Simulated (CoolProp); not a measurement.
A single-stage vapour-compression cycle with R1123: evaporating at 211.15 K (dew point), condensing at 277.15 K (bubble point), superheat 0 K, subcooling 8 K, compressor efficiency 0.8, no pressure losses. Each further row changes one setting.

Values from CoolProp's reference Helmholtz-energy equation of state, Akasaka 2020.

| case | cooling COP | pressure ratio | discharge temperature (K) | refrigerating effect (kJ/kg) | volumetric capacity (kJ/m³) |
|---|---|---|---|---|---|
| as stated | 1.95 | 12.5 | 321.0 | 148 | 696 |
| evaporating temperature 216.15 K | 2.22 | 9.70 | 315.8 | 150 | 899 |
| condensing temperature 272.15 K | 2.18 | 10.8 | 314.1 | 155 | 730 |
| subcooling 13 K | 2.04 | 12.5 | 321.0 | 155 | 730 |
| superheat 10 K | 1.94 | 12.5 | 332.1 | 155 | 693 |
| compressor efficiency 0.7 | 1.70 | 12.5 | 332.0 | 148 | 696 |
